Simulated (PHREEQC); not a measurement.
NaOH is added in steps, without added water, to 1 kg of water holding 51 mmol/kgw CdCl2, 130 mmol/kgw ZnCl2, 3.7 mmol/kgw HCl and 0.036 mmol/kgw Na2SO4, at 25 °C. Oxygen alone is held at its pressure in air (log pO2 = -0.68). CO2 from the air is kept out. The run lets Zn(OH)2-e, Zn4(OH)6SO4, Zn5(OH)8Cl2, Cd(OH)2, CdOHCl, Halite, Mirabilite, Goslarite precipitate or redissolve, and no other solid.

Base run: PHREEQC, ion-association model, wateq4f.dat. Each further column changes one thing. The table gives Zn+2 (mol/kgw).

| NaOH added (mol) | base | 0.0013 mol/kgw ZnI2 added | CdCl2 from 0.051 to 0.255 mol/kgw | HCl replaced by NaCl at the same molality | no solid may form |
|---|---|---|---|---|---|
| 0 | 0.106 | 0.107 | 0.0999 | 0.106 | 0.106 |
| 0.0585 | 0.0780 | ? | ? | 0.0761 | 0.0722 |
| 0.1072 | 0.0531 | 0.0542 | 0.0499 | 0.0512 | ? |
| 0.1658 | 0.0233 | 0.0244 | 0.0219 | 0.0214 | 0.0252 |
| 0.2243 | 0.000687 | 0.000740 | 0.00995 | 0.000585 | 0.00821 |
| 0.2828 | 2.84e-6 | 2.89e-6 | 0.00626 | 2.79e-6 | 0.000654 |
| 0.3315 | 1.24e-7 | 1.26e-7 | 0.00375 | 1.22e-7 | 1.61e-5 |
| 0.39 | 4.72e-13 | 5.92e-13 | 0.00148 | 3.57e-13 | 5.70e-7 |

Complete the blanks.


- 0.0585, 0.0013 mol/kgw ZnI2 added: 0.0791
- 0.0585, CdCl2 from 0.051 to 0.255 mol/kgw: 0.0734
- 0.1072, no solid may form: 0.0486

 In at least one series the solution becomes supersaturated in solids that the run did not let form, among them Zn(OH)2-e, Zn4(OH)6SO4, Zn5(OH)8Cl2, Cd(OH)2, CdOHCl.
